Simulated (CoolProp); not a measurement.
The fluid at 293.15 K and 0.234 MPa is throttled through a valve to 0.155 MPa with no heat exchange. The same conditions are run with several fluids, on thermodynamics alone (safety and materials aside).

Computed with CoolProp (reference Helmholtz-energy equation of state of each fluid (chlorine: Thol 2021; R125: Lemmon 2005; CHF3 (R23): Penoncello 2003; fluorine: de Reuck 1990; C3F8 (R218): Lemmon 2006)).

```tsv
fluid	temperature change (K)	final density (kg/m³)
chlorine	…	…
R125	-1.2	7.86
CHF3 (R23)	-1.1	4.53
fluorine	…	2.42
C3F8 (R218)	-1.1	12.4
```

### Question
What belongs in the gaps?

### Answer

- chlorine, temperature change (K): -2.5
- chlorine, final density (kg/m³): 4.65
- fluorine, temperature change (K): -0.2
